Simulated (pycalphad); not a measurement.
All values are pycalphad results on the COST 507 light-alloy database (1999) (1 atm), not direct measurements. The data set is of 1999 and partly superseded.

Task: Which phases does Si-72 at.% Zr hold at 1377 °C, with what compositions and amounts?

Result: SIZR2 with 66.7 at.% Zr and SIZR3 with 75.0 at.% Zr. The lever rule gives (72 − 66.7)/(75.0 − 66.7) = 0.64 of SIZR3 and 0.36 of SIZR2.

Task: Which phases does Si-70 at.% Zr hold at 1185 °C, with what compositions and amounts?

Result: SIZR2 with 66.7 at.% Zr and SIZR3 with 75.0 at.% Zr. The lever rule gives (70 − 66.7)/(75.0 − 66.7) = 0.40 of SIZR3 and 0.60 of SIZR2.

Task: Which phases does Si-26 at.% Zr hold at 917 °C, with what compositions and amounts?

Result: diamond (Si) with none at.% Zr and SI2ZR with 33.3 at.% Zr. The lever rule gives (26 − 0.0)/(33.3 − 0.0) = 0.78 of SI2ZR and 0.22 of diamond (Si).

Task: Which phases does Si-87 at.% Zr hold at 1607 °C, with what compositions and amounts?

Result: SIZR3 with 75.0 at.% Zr and liquid with 90.0 at.% Zr. The lever rule gives (87 − 75.0)/(90.0 − 75.0) = 0.80 of liquid and 0.20 of SIZR3.

Database names, with the compositions (at.%) that they take in these runs: SIZR2: Zr 67 Si 33; SIZR3: Zr 75 Si 25; SI2ZR: Si 67 Zr 33. An entry "none" or "no" means that the model of the phase leaves that element out.
